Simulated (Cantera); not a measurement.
A perfectly stirred reactor is fed with C2H4 : O2 : N2 = 0.0046 : 0.007 : 1 (molar parts), at 7.40 bar; it is held at 1423 K, and followed from long to short residence time.

Cantera simulation using GRI-Mech 3.0 (53 species, 325 reactions); the numbers are that mechanism's predictions, not measurements. GRI-Mech 3.0 was tuned for natural gas; its chemistry of ethylene as a main component is partial and can be far from experiment.

**Question.** What does this change do: temperature 1423 to 1500 K?

**Answer.** 
| quantity | before | after |
|---|---|---|
| x(C2H4) at τ = 0.420 s | 9.24e-5 | 5.20e-5 |
| x(O2) at τ = 0.420 s | 0.000207 | 0.000162 |
| x(CO) at τ = 0.420 s | 0.00441 | 0.00435 |
| x(CO2) at τ = 0.420 s | 0.00210 | 0.00217 |
| x(CH2O) at τ = 0.420 s | 1.22e-6 | 8.39e-7 |
| x(C2H4) at τ = 44.0 ms | 0.000216 | 0.000132 |
| x(O2) at τ = 44.0 ms | 0.000502 | 0.000396 |
| x(CO) at τ = 44.0 ms | 0.00478 | 0.00462 |
| x(CO2) at τ = 44.0 ms | 0.00161 | 0.00175 |
| x(CH2O) at τ = 44.0 ms | 3.36e-6 | 2.16e-6 |

**Question.** What does this change do: temperature 1423 to 1575 K?

**Answer.** 
| quantity | before | after |
|---|---|---|
| x(C2H4) at τ = 0.420 s | 9.24e-5 | 2.88e-5 |
| x(O2) at τ = 0.420 s | 0.000207 | 0.000118 |
| x(CO) at τ = 0.420 s | 0.00441 | 0.00448 |
| x(CO2) at τ = 0.420 s | 0.00210 | 0.00217 |
| x(CH2O) at τ = 0.420 s | 1.22e-6 | 6.36e-7 |
| x(C2H4) at τ = 44.0 ms | 0.000216 | 8.39e-5 |
| x(O2) at τ = 44.0 ms | 0.000502 | 0.000314 |
| x(CO) at τ = 44.0 ms | 0.00478 | 0.00462 |
| x(CO2) at τ = 44.0 ms | 0.00161 | 0.00183 |
| x(CH2O) at τ = 44.0 ms | 3.36e-6 | 1.67e-6 |
